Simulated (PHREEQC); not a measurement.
PHREEQC input (ion-association model, phreeqc.dat):

```
SOLUTION 1
  temp 60
  units mol/kgw
  pH 7 charge
  Br 0.0015
  Li 0.0015
  N(5) 0.0066
  Pb 0.0033
  Cl 9.8e-06
  Cd 4.9e-06
END
```

Output (species under 1e-08 mol/kgw left out):

```
Initial solution 1.

-----------------------------Solution composition------------------------------

	Elements           Molality       Moles

	Br                1.500e-03   1.500e-03
	Cd                4.900e-06   4.900e-06
	Cl                9.800e-06   9.800e-06
	Li                1.500e-03   1.500e-03
	N(5)              6.600e-03   6.600e-03
	Pb                3.300e-03   3.300e-03

----------------------------Description of solution----------------------------

                                       pH  =   5.198      Charge balance
                                       pe  =   4.000
    Specific Conductance (µS/cm,  60°C)  = 1759
                        Density (g/cm³)  =   0.98421
                               Volume (L)  =   1.01728
                        Activity of water  =   1.000
                 Ionic strength (mol/kgw)  =   1.060e-02
                       Mass of water (kg)  =   1.000e+00
                 Total alkalinity (eq/kg)  =   4.164e-18
                       Temperature (°C)  =  60.00
                  Electrical balance (eq)  =   9.532e-16
 Percent error, 100*(Cat-|An|)/(Cat+|An|)  =   0.00
                               Iterations  =   6
                                  Total H  = 1.110124e+02
                                  Total O  = 5.552602e+01

----------------------------Distribution of species----------------------------

                                               Log       Log       Log    mole V
   Species          Molality    Activity  Molality  Activity     Gamma  cm³/mol

   H+              6.993e-06   6.335e-06    -5.155    -5.198    -0.043      0.00
   OH-             1.710e-08   1.524e-08    -7.767    -7.817    -0.050     -3.85
   H2O             5.551e+01   9.998e-01     1.744    -0.000     0.000     18.32
Br            1.500e-03
   Br-             1.271e-03   1.131e-03    -2.896    -2.947    -0.051     25.16
   PbBr+           2.281e-04   2.037e-04    -3.642    -3.691    -0.049     (0)
   CdBr+           4.557e-07   4.069e-07    -6.341    -6.390    -0.049     (0)
   PbBr2           6.448e-08   6.463e-08    -7.191    -7.190     0.001     (0)
Cd            4.900e-06
   Cd+2            4.421e-06   2.809e-06    -5.355    -5.551    -0.197    -17.95
   CdBr+           4.557e-07   4.069e-07    -6.341    -6.390    -0.049     (0)
   CdNO3+          1.796e-08   1.604e-08    -7.746    -7.795    -0.049     15.79
Cl            9.800e-06
   Cl-             8.456e-06   7.540e-06    -5.073    -5.123    -0.050     18.15
   PbCl+           1.342e-06   1.198e-06    -5.872    -5.921    -0.049      8.84
Li            1.500e-03
   Li+             1.500e-03   1.347e-03    -2.824    -2.870    -0.047     -2.12
N(5)          6.600e-03
   NO3-            6.426e-03   5.715e-03    -2.192    -2.243    -0.051     31.66
   PbNO3+          1.738e-04   1.552e-04    -3.760    -3.809    -0.049     (0)
   CdNO3+          1.796e-08   1.604e-08    -7.746    -7.795    -0.049     15.79
Pb            3.300e-03
   Pb+2            2.889e-03   1.836e-03    -2.539    -2.736    -0.197    -15.89
   PbBr+           2.281e-04   2.037e-04    -3.642    -3.691    -0.049     (0)
   PbNO3+          1.738e-04   1.552e-04    -3.760    -3.809    -0.049     (0)
   PbOH+           6.327e-06   5.649e-06    -5.199    -5.248    -0.049     (0)
   PbCl+           1.342e-06   1.198e-06    -5.872    -5.921    -0.049      8.84
   Pb2OH+3         6.440e-07   2.322e-07    -6.191    -6.634    -0.443     (0)
   PbBr2           6.448e-08   6.463e-08    -7.191    -7.190     0.001     (0)

------------------------------Saturation indices-------------------------------

  Phase               SI** log IAP   log K(333 K,   1 atm)

  Cd(OH)2          -8.81      4.84   13.65  Cd(OH)2
  H2(g)           -18.54    -21.68   -3.14  H2
  H2O(g)           -0.71     -0.00    0.71  H2O
  O2(g)           -35.84    -38.91   -3.06  O2
  Pb(OH)2           0.59      7.66    7.07  Pb(OH)2

**For a gas, SI = log10(fugacity). Fugacity = pressure * phi / 1 atm.
  For ideal gases, phi = 1.
```

This is a speciation only: nothing precipitates in the calculation. Examples of supersaturated solids here: Pb(OH)2. Others may be too. Species that the database lacks are ignored. Constants without temperature data keep their 25 °C values here. Rows of some solids may be left out of the saturation table. The pe isn't typed and stays at its default of 4, so the indices of metals, sulfur and redox gases mean little. The printed conductance leaves out ions that have no diffusion coefficient in the database. Solids whose constants lack an enthalpy keep their 25 °C log K in the table.
